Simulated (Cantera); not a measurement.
Input: 1 mol SiH4, 0.35 mol O3, a varied amount of N2, equilibrated at 30.0 Pa.

Equilibrium computed with Cantera from the NASA thermochemical tables; the gas is ideal and each condensed phase is pure. Candidate condensed phases: H2O, Si, SiO2, Si2N2O, Si3N4; 35 gas species. N2 is the only nitrogen source here; it is nearly inert below about 1500 K, so the nitride shown seldom forms there in practice. Mutual solubility and eutectic melting of coexisting phases are not modelled. The tables hold silica as quartz up to 1696 K and as liquid above; real silica turns to tridymite and cristobalite and melts near 1996 K. Equilibrium is a limit: real reactors are often held back by kinetics, nucleation or transport.

Stable condensed phases, one row left out:

```
T in K \ n(N2) in mol
         1.4 2.1 3.2   5 7.6  12  18  27  42  64  98 150
   1848    A   A   A   A   A   A   A   A   A   A   A   A
   1748    B   B   B   B   A   A   A   A   A   A   A   A
   1648    B   B   B   B   B   B   B   B   B   B   A   A
   1448    C   C   C   C   C   C   C   C   B   B   B   B
   1348    C   C   C   C   C   C   C   C   C   C   C   C
   1248    C   C   C   C   C   C   C   C   C   C   C   C
   1148    C   C   C   C   C   C   C   C   C   C   C   C
   1048    C   C   C   C   C   C   C   C   C   C   C   C
    948    C   C   C   C   C   C   C   C   C   C   C   C
    848    C   C   C   C   C   C   C   C   C   C   C   C
    748    C   C   C   C   C   C   C   C   C   C   C   C
    648    C   C   C   C   C   C   C   C   C   C   C   C
```

A: gas only; B: SiO2; C: SiO2 + Si2N2O.

Problem. Give the row for 1548 K.

Solution. 1.4: SiO2; 2.1: SiO2; 3.2: SiO2; 5: SiO2; 7.6: SiO2; 12: SiO2; 18: SiO2; 27: SiO2; 42: SiO2; 64: SiO2; 98: SiO2; 150: SiO2.
